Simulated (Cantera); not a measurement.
Input: 1 mol C3H6, 1.4 mol NH3, 17 mol H2, at 1475 K and 0.100 bar.

Equilibrium computed with Cantera from the NASA thermochemical tables; the gas is ideal and each condensed phase is pure. Candidate condensed phases: C, C6H6, C7H8, C8H18; 92 gas species. Rates play no part.

Base state: H2 0.969, N2 0.0306, CH4 0.000273, HCN 0.000152, H 4.04e-5 (mole fractions); condensed: C(graphite).

### Question
What changes in the equilibrium state with this change: C3H6 replaced by CH3OH?

### Answer
```csv
species,before,after
H2,0.969,0.925
CO,0,0.0438
N2,0.0306,0.0307
CH4,0.000273,3.62e-5
H2O,0,5.75e-5
HCN,0.000152,2.17e-5
H,4.04e-5,3.95e-5
"C(graphite), mol",2.99,0
```
Further candidate phases: H2O.

### Question
What changes in the equilibrium state with this change: NH3 from 1.4 to 0.074 mol?

### Answer
```json
[
 {"species": "H2", "before": "0.969", "after": "0.998"},
 {"species": "N2", "before": "0.0306", "after": "0.00182"},
 {"species": "CH4", "before": "0.000273", "after": "0.000289"},
 {"species": "HCN", "before": "0.000152", "after": "3.76e-5"},
 {"species": "H", "before": "4.04e-5", "after": "4.10e-5"},
 {"species": "C(graphite), mol", "before": "2.99", "after": "2.99"}
]
```
